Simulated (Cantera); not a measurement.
Cantera with NASA thermochemical tables; ideal gases at 1 bar, condensed phases pure. Values are per mole of reaction as written; species without (g) are pure solids or liquids, kept so even where they would boil at 1 bar.

Task: Between 425 and 1925 K, where is each reaction favourable under standard conditions?
- 3 Si₂N₂O ⇌ 6 Si + 3 N₂(g) + O₃(g)

Result: 
- 3 Si₂N₂O ⇌ 6 Si + 3 N₂(g) + O₃(g): ΔG° is 2648 kJ at 425 K and 1464 kJ at 1925 K; it stays positive (K < 1). ΔH° is 3221 kJ and ΔS° 912 J/K at 1925 K.
